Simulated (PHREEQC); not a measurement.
H3PO4 is added in steps, without added water, to 1 kg of water holding 17 mmol/kgw HF, 11 mmol/kgw (CH3)4NF, 0.87 mmol/kgw H4SiO4 and 12 mmol/kgw HCl, at 25 °C. Oxygen is held at 0.21 atm. The system is closed to CO2. Solids allowed: Chalcedony. Others were left out.

Base run: PHREEQC, ion-association model, wateq4f.dat. Each further column changes one thing. The table gives pH.

| H3PO4 added (mol) | base | HCl from 0.012 to 0.0024 mol/kgw | (CH3)4NF replaced by Cu(BF4)2 at the same molality | no solid may form |
|---|---|---|---|---|
| 0 | 2.30 | 2.90 | 1.91 | 2.30 |
| 0.001594 | 2.25 | 2.81 | 1.89 | 2.25 |
| 0.003187 | 2.21 | 2.73 | 1.88 | 2.21 |
| 0.005313 | 2.16 | 2.63 | 1.86 | 2.16 |
| 0.006906 | 2.13 | 2.56 | 1.84 | 2.13 |
| 0.0085 | 2.10 | 2.50 | 1.83 | 2.10 |
| 0.01009 | 2.08 | 2.45 | 1.82 | 2.08 |
| 0.01169 | 2.05 | 2.40 | 1.81 | 2.05 |
| 0.01381 | 2.02 | 2.34 | 1.79 | 2.02 |
| 0.01541 | 2.00 | 2.31 | 1.78 | 2.00 |
| 0.017 | 1.99 | 2.27 | 1.77 | 1.99 |

(CH3)4N+ isn't in the database: it is added as a free cation with an ion size of 4 Å. wateq4f.dat counts part of the HF as a dimer, H2F2, which phreeqc.dat doesn't know; its constant is uncertain. H3PO4, which wateq4f.dat lacks, is added to it with the constant of phreeqc.dat. SiF6-2 is the database's only silicon fluoride. Real BF4- forms and hydrolyses slowly; the run takes it at equilibrium. The database has no phosphate complexes of Cu. Solids allowed in the column '(CH3)4NF replaced by Cu(BF4)2 at the same molality': Cu(OH)2, Atacamite, Cu3(PO4)2:3H2O, Chalcedony, CuF2:2H2O.
